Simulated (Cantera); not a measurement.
A perfectly stirred reactor is fed with C2H4 : O2 : N2 = 1 : 2 : 7.52 (molar parts), equivalence ratio 1.5, at 308 Torr; it is adiabatic with a 325 K inlet, and is followed from long to short residence time, starting on the burning branch (τ in s: 0.16, 0.055, 0.018, 0.0061, 0.002, 0.00068, 0.00023, 7.6e-05, 2.6e-05).

Model: GRI-Mech 3.0 (53 species, 325 reactions), integrated in Cantera. GRI-Mech 3.0 was tuned for natural gas; its chemistry of ethylene as a main component is partial and can be far from experiment.

Problem. What does this change do: 0.69 parts H2 added?

Solution. 
| quantity | before | after |
|---|---|---|
| blow-out, bracketed by the residence times tried | burning at 0.230 ms, out at 76.0 µs | burning at 0.230 ms, out at 76.0 µs |
| x(C2H4) at τ = 0.160 s | 2.12e-6 | 2.76e-6 |
| x(O2) at τ = 0.160 s | 0.000124 | 5.23e-5 |
| x(NO) at τ = 0.160 s | 0.000315 | 0.000202 |
| x(H2) at τ = 0.160 s | 0.0517 | 0.0904 |
| x(CH2O) at τ = 0.160 s | 4.22e-7 | 5.27e-7 |
| x(C2H4) at τ = 2.00 ms | 7.68e-5 | 9.86e-5 |
| x(O2) at τ = 2.00 ms | 0.00164 | 0.00123 |
| x(NO) at τ = 2.00 ms | 0.000305 | 0.000186 |
| x(H2) at τ = 2.00 ms | 0.0500 | 0.0853 |
| x(CH2O) at τ = 2.00 ms | 8.43e-6 | 1.06e-5 |
